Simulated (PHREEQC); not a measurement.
PHREEQC input (ion-association model, wateq4f.dat):

```
SOLUTION 1
  temp 84
  pressure 100
  units mol/kgw
  pH 7 charge
  Cl 0.142046
  Cd 0.071
  Na 0.017
END
```

Output (species under 1e-10 mol/kgw left out):

```
Initial solution 1.

-----------------------------Solution composition------------------------------

	Elements           Molality       Moles

	Cd                7.100e-02   7.100e-02
	Cl                1.420e-01   1.420e-01
	Na                1.700e-02   1.700e-02

----------------------------Description of solution----------------------------

                                       pH  =   8.523      Charge balance
                                       pe  =   4.000
                        Activity of water  =   0.997
                 Ionic strength (mol/kgw)  =   9.399e-02
                       Mass of water (kg)  =   1.000e+00
                 Total alkalinity (eq/kg)  =   1.695e-02
                       Temperature (°C)  =  84.00
                           Pressure (atm)  = 100.00
                  Electrical balance (eq)  =   3.622e-12
 Percent error, 100*(Cat-|An|)/(Cat+|An|)  =   0.00
                               Iterations  =  13
                                  Total H  = 1.110294e+02
                                  Total O  = 5.552317e+01

----------------------------Distribution of species----------------------------

                                               Log       Log       Log    mole V
   Species          Molality    Activity  Molality  Activity     Gamma  cm³/mol

   OH-             1.383e-04   1.028e-04    -3.859    -3.988    -0.129     (0)
   H+              3.693e-09   2.996e-09    -8.433    -8.523    -0.091      0.00
   H2O             5.551e+01   9.971e-01     1.744    -0.001     0.000     18.50
Cd            7.100e-02
   CdCl+           3.391e-02   2.582e-02    -1.470    -1.588    -0.118     (0)
   Cd+2            1.142e-02   3.841e-03    -1.942    -2.416    -0.473     (0)
   CdOHCl          1.056e-02   1.079e-02    -1.976    -1.967     0.009     (0)
   CdCl2           7.542e-03   7.707e-03    -2.123    -2.113     0.009     (0)
   CdOH+           5.732e-03   4.365e-03    -2.242    -2.360    -0.118     (0)
   CdCl3-          8.006e-04   6.097e-04    -3.097    -3.215    -0.118     (0)
   Cd2OH+3         5.160e-04   4.447e-05    -3.287    -4.352    -1.065     (0)
   Cd(OH)2         2.107e-06   2.153e-06    -5.676    -5.667     0.009     (0)
   Cd(OH)3-        1.124e-10   8.558e-11    -9.949   -10.068    -0.118     (0)
Cl            1.420e-01
   Cl-             8.009e-02   5.972e-02    -1.096    -1.224    -0.127     (0)
   CdCl+           3.391e-02   2.582e-02    -1.470    -1.588    -0.118     (0)
   CdOHCl          1.056e-02   1.079e-02    -1.976    -1.967     0.009     (0)
   CdCl2           7.542e-03   7.707e-03    -2.123    -2.113     0.009     (0)
   CdCl3-          8.006e-04   6.097e-04    -3.097    -3.215    -0.118     (0)
Na            1.700e-02
   Na+             1.700e-02   1.298e-02    -1.770    -1.887    -0.117     (0)

------------------------------Saturation indices-------------------------------

  Phase               SI** log IAP   log K(357 K, 100 atm)

  Cd(gamma)       -21.81    -10.42   11.39  Cd
  Cd(OH)2           1.03     14.63   13.60  Cd(OH)2
  Cd(OH)2(a)        3.47     14.63   11.16  Cd(OH)2
  CdCl2            -3.64     -4.86   -1.22  CdCl2
  CdCl2:2.5H2O     -3.07     -4.87   -1.80  CdCl2:2.5H2O
  CdCl2:H2O        -2.91     -4.86   -1.96  CdCl2:H2O
  CdMetal         -21.73    -10.42   11.31  Cd
  CdOHCl            2.29      4.88    2.60  CdOHCl
  H2(g)           -25.05    -28.41   -3.36  H2
  H2O(g)           -0.21     -0.00    0.21  H2O
  Halite           -4.80     -3.11    1.69  NaCl
  Monteponite       3.89     14.63   10.74  CdO
  O2(g)           -16.50    -19.61   -3.11  O2

**For a gas, SI = log10(fugacity). Fugacity = pressure * phi / 1 atm.
  For ideal gases, phi = 1.
```

No solid was allowed to form. Species that the database lacks are ignored. Under pressure, the constants of complexes without a molar volume in the database are unreliable. Constants without temperature data keep their 25 °C values here. Rows of some solids may be left out of the saturation table. The pe isn't typed and stays at its default of 4, so the indices of metals, sulfur and redox gases mean little. Solids whose constants lack an enthalpy keep their 25 °C log K in the table. Solids without a molar volume get a wrong pressure term in the table.
